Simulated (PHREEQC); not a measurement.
Predominance of Mn at 25 °C: total Mn 0.003 mol/kgw, in an inert sodium salt; pH is set by adding NaOH or an inert acid, and the ionic strength runs from 0.016 to 0.55 mol/kgw over the map. No CO2 enters from the air. The second axis is log10 of total C(4) in mol/kgw; Mn is present as Mn(2), closed to oxygen. The run lets Rhodochrosite, Pyrochroite precipitate or redissolve, and no other solid.  Each point names the form that holds most of the Mn.

Model: ion-association model, wateq4f.dat, run in PHREEQC.

```
log total C(4) | pH from 4 to 13 in steps of 0.75
    -1 | aacccccccccbb
 -1.42 | aacccccccccbb
 -1.83 | aacccccccccbb
 -2.25 | aaaccccccccbb
 -2.67 | aaacccccccbbb
 -3.08 | aaaaaaabbbbbb
  -3.5 | aaaaaaabbbbbb
 -3.92 | aaaaaaabbbbbb
 -4.33 | aaaaaaabbbbbb
 -4.75 | aaaaaaabbbbbb
 -5.17 | aaaaaaabbbbbb
 -5.58 | aaaaaaabbbbbb
    -6 | aaaaaaabbbbbb
```

Key: a = Mn+2, b = Pyrochroite (solid), c = Rhodochrosite (solid).

Phases and species missing from the database can't appear, and slow reactions may keep a real system off this map.
